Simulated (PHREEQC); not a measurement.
Part of a PHREEQC output (ion-association model, wateq4f.dat) (species under 1e-09 mol/kgw left out):

```
Initial solution 1.

-----------------------------Solution composition------------------------------

	Elements           Molality       Moles

	B                 7.400e-03   7.400e-03
	Cl                7.000e-02   7.000e-02
	Cu(2)             7.700e-03   7.700e-03
	S(6)              7.700e-03   7.700e-03

----------------------------Description of solution----------------------------

                                       pH  =   1.268      Charge balance
                                       pe  =   4.000
                        Activity of water  =   0.997
                 Ionic strength (mol/kgw)  =   8.794e-02
                       Mass of water (kg)  =   1.000e+00
                 Total alkalinity (eq/kg)  =  -7.000e-02
                       Temperature (°C)  =  20.00
                  Electrical balance (eq)  =  -3.084e-12
 Percent error, 100*(Cat-|An|)/(Cat+|An|)  =  -0.00
                               Iterations  =   8
                                  Total H  = 1.111046e+02
                                  Total O  = 5.555922e+01

----------------------------Distribution of species----------------------------

                                               Log       Log       Log    mole V
   Species          Molality    Activity  Molality  Activity     Gamma  cm³/mol

   H+              6.493e-02   5.400e-02    -1.188    -1.268    -0.080      0.00
   H2O             5.551e+01   9.973e-01     1.744    -0.001     0.000     18.05
B             7.400e-03
   H3BO3           7.400e-03   7.551e-03    -2.131    -2.122     0.009     (0)
Cl            7.000e-02
   Cl-             6.957e-02   5.393e-02    -1.158    -1.268    -0.111     (0)
   CuCl+           4.131e-04   3.222e-04    -3.384    -3.492    -0.108     (0)
   CuCl2           8.654e-06   8.831e-06    -5.063    -5.054     0.009     (0)
   CuCl3-          1.980e-09   1.544e-09    -8.703    -8.811    -0.108     (0)
Cu(2)         7.700e-03
   Cu+2            6.813e-03   2.847e-03    -2.167    -2.546    -0.379     (0)
   CuSO4           4.652e-04   4.747e-04    -3.332    -3.324     0.009     (0)
   CuCl+           4.131e-04   3.222e-04    -3.384    -3.492    -0.108     (0)
   CuCl2           8.654e-06   8.831e-06    -5.063    -5.054     0.009     (0)
   CuCl3-          1.980e-09   1.544e-09    -8.703    -8.811    -0.108     (0)
S(6)          7.700e-03
   HSO4-           5.075e-03   3.991e-03    -2.295    -2.399    -0.104     (0)
   SO4-2           2.160e-03   8.458e-04    -2.665    -3.073    -0.407     (0)
   CuSO4           4.652e-04   4.747e-04    -3.332    -3.324     0.009     (0)

------------------------------Saturation indices-------------------------------

  Phase               SI** log IAP   log K(293 K,   1 atm)

  Antlerite       -13.93     -5.64    8.29  Cu3(OH)4SO4
  Atacamite       -10.13     -2.56    7.57  Cu2(OH)3Cl
  Brochantite     -21.00     -5.66   15.34  Cu4(OH)6SO4
  Chalcanthite     -2.97     -5.62   -2.66  CuSO4:5H2O
  Cu(OH)2          -8.84     -0.01    8.83  Cu(OH)2
  CuOCuSO4        -17.60     -5.63   11.97  CuO:CuSO4
  CuSO4            -8.86     -5.62    3.24  CuSO4
  H2(g)           -10.54    -13.66   -3.13  H2
  H2O(g)           -1.64     -0.00    1.64  H2O
  Langite         -22.94     -5.66   17.29  Cu4(OH)6SO4:H2O
  Melanothallite   -8.97     -5.08    3.88  CuCl2
  O2(g)           -63.84    -66.70   -2.85  O2
  Tenorite         -7.82     -0.01    7.81  CuO

**For a gas, SI = log10(fugacity). Fugacity = pressure * phi / 1 atm.
  For ideal gases, phi = 1.
```

What share of the Cu does its main species hold, and what mean charge does dissolved Cu carry?

Cu+2 holds 88 % of the Cu; over all its species the charge per Cu is 1.82.

This is a speciation only: nothing precipitates in the calculation. Species that the database lacks are ignored. Rows of some solids may be left out of the saturation table. The pe isn't typed and stays at its default of 4, so the indices of metals, sulfur and redox gases mean little.
